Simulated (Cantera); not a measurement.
**Si + CO₂ + H₂ (thermal oxidation and active oxidation of silicon)**

A closed system holds: 1 mol Si, 1.1 mol CO₂, 820 mol H₂.

Cantera equilibrium calculation (NASA polynomials, part measured and part estimated; ideal gas, pure solids and liquids). Candidate condensed phases: C, C₆H₆, C₇H₈, C₈H₁₈, H₂O, Si, SiC, SiO₂; 123 gas species. Mutual solubility and eutectic melting of coexisting phases are not modelled. The tables hold silica as quartz up to 1696 K and as liquid above; real silica turns to tridymite and cristobalite and melts near 1996 K. Equilibrium is a limit: real reactors are often held back by kinetics, nucleation or transport.

Stable condensed phases:

```
T in °C \ P in Pa
            0.10    0.75     5.6      42     320    2400   18000  130000 1000000
   1950        A       A       A       A       A       A       A       A       A
   1850        A       A       A       A       A       A       A       A       A
   1750        A       A       A       A       A       A       A       A       A
   1650        A       A       A       A       A       A       A       A       A
   1550        A       A       A       A       A       A       A       A       A
   1450        A       A       A       A       A       A       A       A       B
   1350        A       A       A       A       A       A       A       B       B
   1250        A       A       A       A       A       B       B       C       B
   1150        A       A       A       A       B       B       C       C       B
   1050        A       A       B       B       B       C       C       B       B
    950        B       B       B       C       C       C       B       B       B
    850        B       B       C       C       C       D       B       B       B
    750        C       C       C       D       E       B       B       B       B
    650        C       D       E       E       E       B       B       B       B
```

A: gas only; B: SiO₂; C: SiC + SiO₂; D: C + SiC + SiO₂; E: C + SiO₂.
